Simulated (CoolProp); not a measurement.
CHF3 (R23) at 293.15 K and 9.69 MPa flows at 0.15 m/s in a round tube of 20 mm bore and 0.25 µm roughness, fully developed (64/Re and Nu = 3.66 if laminar; Colebrook and Gnielinski if turbulent). Each further row changes one setting.

The numbers come from the reference Helmholtz-energy equation of state, Penoncello 2003 in CoolProp.

```
case              Reynolds number  Darcy friction factor  pressure drop (Pa/m)  heat-transfer coefficient (W/(m² K))  mass flow (kg/h)
----------------  ---------------  ---------------------  --------------------  ------------------------------------  ----------------
as stated                       …                      …                  12.9                                   511                 …
velocity 0.3 m/s            68700                 0.0195                     …                                     …                 …
diameter 40 mm              68700                 0.0195                     …                                     …               681
```

What belongs in the gaps?


- as stated, Reynolds number: 34300
- as stated, Darcy friction factor: 0.0228
- as stated, mass flow (kg/h): 170
- velocity 0.3 m/s, pressure drop (Pa/m): 44.1
- velocity 0.3 m/s, heat-transfer coefficient (W/(m² K)): 907
- velocity 0.3 m/s, mass flow (kg/h): 340
- diameter 40 mm, pressure drop (Pa/m): 5.51
- diameter 40 mm, heat-transfer coefficient (W/(m² K)): 453

Viscosity comes from a separate model (Shan 2000). Thermal conductivity comes from a separate model (Shan 2000).
